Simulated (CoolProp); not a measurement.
A single-stage vapour-compression cycle with the fluid: evaporating at 271.15 K (dew point), condensing at 341.15 K (bubble point), superheat 8 K, subcooling 2 K, compressor efficiency 0.9, no pressure losses. The same conditions are run with several fluids, on thermodynamics alone (safety and materials aside).

Computed with CoolProp (reference Helmholtz-energy equation of state of each fluid (propane: Lemmon 2009; isobutane: Bücker 2006; fluoroethane (R161): Wu 2012; n-butane: Bücker 2006; isopentane: Lemmon 2006; R1234ze(E): Thol 2016)).

| fluid | cooling COP | pressure ratio | discharge temperature (K) | refrigerating effect (kJ/kg) | volumetric capacity (kJ/m³) |
|---|---|---|---|---|---|
| propane | 2.13 | 5.57 | ? | ? | 1860 |
| isobutane | 2.34 | 7.12 | ? | 200 | 768 |
| fluoroethane (R161) | 2.35 | 6.29 | 377.7 | 231 | 2140 |
| n-butane | 2.46 | 8.08 | ? | 230 | 572 |
| isopentane | 2.51 | 10.7 | 341.1 | 220 | 220 |
| R1234ze(E) | ? | 7.66 | 349.0 | ? | 1010 |

### Question
What belongs in the gaps?

### Answer

- propane, discharge temperature (K): 358.5
- propane, refrigerating effect (kJ/kg): 199
- isobutane, discharge temperature (K): 344.1
- n-butane, discharge temperature (K): 344.9
- R1234ze(E), cooling COP: 2.19
- R1234ze(E), refrigerating effect (kJ/kg): 95.7

The compression ends wet for: isopentane.
